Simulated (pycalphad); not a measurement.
Invariant reactions of Al-Zn

Source of the numbers: pycalphad with the COST 507 light-alloy database (1999); pressure 1 atm. No gas phase is included, though pure Zn would boil below 1177 °C. These are 1990s assessments: newer ones move some temperatures and phases. Diffusion is slow at the low end, where real alloys seldom reach equilibrium.

```tsv
type	reaction on cooling	T (°C)	Zn in phase 1 (at.%)	Zn in phase 2 (at.%)	Zn in phase 3 (at.%)
eutectic	liquid → fcc + hcp (Zn)	380.8	67.3	88.4	96.9
```

Phases 1 to 3 are ordered by rising Zn content. The map covers 77 °C to 1177 °C; reactions that its mapper missed or could not classify are not listed.
